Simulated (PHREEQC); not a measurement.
A made-up water analysis in mmol/kgw, 25 °C, pH 3.68, pe 10.4: Na 1.58; K 0.000502; Ca 4.83; Mg 0.978; Cl 1.81; S(6) 5.81; B 0.145; Zn 0.0228; Ba 0.02.

Valence states are taken as typed.

The numbers come from PHREEQC with the ion-association model, phreeqc.dat.

```json
[
 {"quantity": "ionic strength (mol/kgw)", "before": "0.0198", "after": "0.0384"},
 {"quantity": "SO4-2 (mol/kgw)", "before": "0.00443", "after": "0.0148"},
 {"quantity": "Ca+2 (mol/kgw)", "before": "0.00380", "after": "0.00292"},
 {"quantity": "CaSO4 (mol/kgw)", "before": "0.00103", "after": "0.00191"},
 {"quantity": "Mg+2 (mol/kgw)", "before": "0.000719", "after": "0.000520"},
 {"quantity": "MgSO4 (mol/kgw)", "before": "0.000258", "after": "0.000458"},
 {"quantity": "SI of Gypsum (CaSO4:2H2O)", "before": "-0.66", "after": "-0.38"},
 {"quantity": "SI of Barite (BaSO4)", "before": "+2.08", "after": "+2.25"}
]
```

Which change was made?
(A) S(6) from 5.81 to 17.4 mmol/kgw
(B) all concentrations times 4 at the same typed pH
(C) temperature from 25 to 40 °C at the same typed pH

A, S(6) from 5.81 to 17.4 mmol/kgw

This is a speciation only: nothing precipitates in the calculation. Some of these states are supersaturated (in Barite, for instance).
